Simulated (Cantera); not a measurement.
Cantera run:

```python
import numpy as np
import cantera as ct

gas_names = """
    O2 CL2
""".split()
cond_names = """
    Ca(L) CaCL2(L) CaO(s)
""".split()


# ... load() reads the species with a 1 bar reference pressure and builds the phases ...
species = {s.name: s for s in load("nasa_gas.yaml", gas_names) + load("nasa_condensed.yaml", cond_names)}
T = 1150
g = {n: (s.thermo.h(T) - T * s.thermo.s(T)) / (ct.gas_constant * T * np.log(10)) for n, s in species.items()}
valid = cond_names  # the entries whose range holds T


def stable(la, lb):
    # potentials (over RT ln 10) of the two non-metals from log10 p(O2) and log10 p(CL2) in bar
    mu = {}
    mu["O"] = (g["O2"] + la) / 2
    mu["Cl"] = (g["CL2"] + lb) / 2
    cost = {}
    for n in valid:
        c = species[n].composition
        cost[n] = (g[n] - sum(c.get(e, 0) * m for e, m in mu.items())) / c["Ca"]
    return min(cost, key=cost.get)


results = []
for lb in [0, -4.8, -9.5, -14.2, -19, -23.8, -28.5, -33.2, -38]:
    row = [stable(la, lb) for la in [-31, -29.4, -27.9, -26.4, -24.8, -23.2, -21.7, -20.2, -18.6, -17, -15.5, -14, -12.4, -10.8, -9.3, -7.8, -6.2, -4.6, -3.1, -1.6, 0]]
    results.append(row)
    print(f"{lb:6.1f}  " + " ".join(f"{valid.index(n):x}" for n in row))
print("key: " + ", ".join(f"{i:x} {n}" for i, n in enumerate(valid)))
```

Result:

```
   0.0  1 1 1 1 1 1 1 1 1 1 1 1 1 1 1 1 1 1 1 1 1
  -4.8  1 1 1 1 1 1 1 1 1 1 1 1 1 1 1 1 1 1 1 1 1
  -9.5  1 1 1 1 1 1 1 1 1 1 1 1 1 1 1 2 2 2 2 2 2
 -14.2  1 1 1 1 1 1 1 1 2 2 2 2 2 2 2 2 2 2 2 2 2
 -19.0  1 1 2 2 2 2 2 2 2 2 2 2 2 2 2 2 2 2 2 2 2
 -23.8  2 2 2 2 2 2 2 2 2 2 2 2 2 2 2 2 2 2 2 2 2
 -28.5  2 2 2 2 2 2 2 2 2 2 2 2 2 2 2 2 2 2 2 2 2
 -33.2  2 2 2 2 2 2 2 2 2 2 2 2 2 2 2 2 2 2 2 2 2
 -38.0  2 2 2 2 2 2 2 2 2 2 2 2 2 2 2 2 2 2 2 2 2
key: 0 Ca(L), 1 CaCL2(L), 2 CaO(s)
```

Source: NASA polynomial tables (part measured, part estimated), evaluated in Cantera. Not in the tables: oxide halides.
